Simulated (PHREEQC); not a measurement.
Predominance of Cd at 25 °C: total Cd 0.005 mol/kgw, in an inert sodium salt; pH is set by adding NaOH or an inert acid, and the ionic strength runs from 0.13 to 0.65 mol/kgw over the map. No CO2 enters from the air. The second axis is log10 of total C(4) in mol/kgw; Cd is present as Cd, under 0.21 atm of O2. Solids allowed: Cd(OH)2, Otavite. Others were left out.  Each point names the form that holds most of the Cd.

Equilibrium calculation in PHREEQC: ion-association model, wateq4f.dat.

At log total C(4) = -7, how does the predominant form change with pH (grid from 4 to 13, step 0.75)?

Cd+2 at pH 4 to 7.75; Cd(OH)2 (solid) at pH 8.5 to 13.

At log total C(4) = -3, how does the predominant form change with pH (grid from 4 to 13, step 0.75)?

Cd+2 at pH 4 to 7.75; Cd(OH)2 (solid) at pH 8.5 to 13.

Phases and species missing from the database can't appear, and slow reactions may keep a real system off this map.
